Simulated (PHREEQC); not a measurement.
PHREEQC input (ion-association model, phreeqc.dat):

```
SOLUTION 1
  temp 85
  units mmol/kgw
  pH 7 charge
  N(5) 36
  Mn(2) 18
END
```

Output (species under 1e-10 mol/kgw left out):

```
Initial solution 1.

-----------------------------Solution composition------------------------------

	Elements           Molality       Moles

	Mn(2)             1.800e-02   1.800e-02
	N(5)              3.600e-02   3.600e-02

----------------------------Description of solution----------------------------

                                       pH  =   5.451      Charge balance
                                       pe  =   4.000
    Specific Conductance (µS/cm,  85°C)  = 9439
                        Density (g/cm³)  =   0.97096
                               Volume (L)  =   1.03323
                        Activity of water  =   0.999
                 Ionic strength (mol/kgw)  =   5.393e-02
                       Mass of water (kg)  =   1.000e+00
                 Total alkalinity (eq/kg)  =   1.087e-14
                       Temperature (°C)  =  85.00
                  Electrical balance (eq)  =   2.527e-13
 Percent error, 100*(Cat-|An|)/(Cat+|An|)  =   0.00
                               Iterations  =   6
                                  Total H  = 1.110124e+02
                                  Total O  = 5.561422e+01

----------------------------Distribution of species----------------------------

                                               Log       Log       Log    mole V
   Species          Molality    Activity  Molality  Activity     Gamma  cm³/mol

   H+              4.240e-06   3.538e-06    -5.373    -5.451    -0.079      0.00
   OH-             1.152e-07   9.042e-08    -6.938    -7.044    -0.105     -4.52
   H2O             5.551e+01   9.991e-01     1.744    -0.000     0.000     18.60
Mn(2)         1.800e-02
   Mn+2            1.797e-02   7.763e-03    -1.745    -2.110    -0.365    -19.62
   Mn(NO3)2        2.140e-05   2.167e-05    -4.670    -4.664     0.005     31.50
   MnOH+           4.125e-06   3.304e-06    -5.385    -5.481    -0.096     (0)
N(5)          3.600e-02
   NO3-            3.596e-02   2.800e-02    -1.444    -1.553    -0.109     32.50
   Mn(NO3)2        2.140e-05   2.167e-05    -4.670    -4.664     0.005     31.50

------------------------------Saturation indices-------------------------------

  Phase               SI** log IAP   log K(358 K,   1 atm)

  H2(g)           -19.15    -22.27   -3.12  H2
  H2O(g)           -0.25     -0.00    0.25  H2O
  Hausmannite      -3.39     45.28   48.67  Mn3O4
  Manganite        -7.10     18.24   25.34  MnOOH
  O2(g)           -28.61    -31.72   -3.11  O2
  Pyrochroite      -6.41      8.79   15.20  Mn(OH)2
  Pyrolusite       -5.69     27.69   33.38  MnO2:H2O

**For a gas, SI = log10(fugacity). Fugacity = pressure * phi / 1 atm.
  For ideal gases, phi = 1.
```

Precipitation was switched off in this run. Complexes and solids missing from the database can't appear. Constants without temperature data keep their 25 °C values here. Rows of some solids may be left out of the saturation table. The pe isn't typed and stays at its default of 4, so the indices of metals, sulfur and redox gases mean little. Solids whose constants lack an enthalpy keep their 25 °C log K in the table.
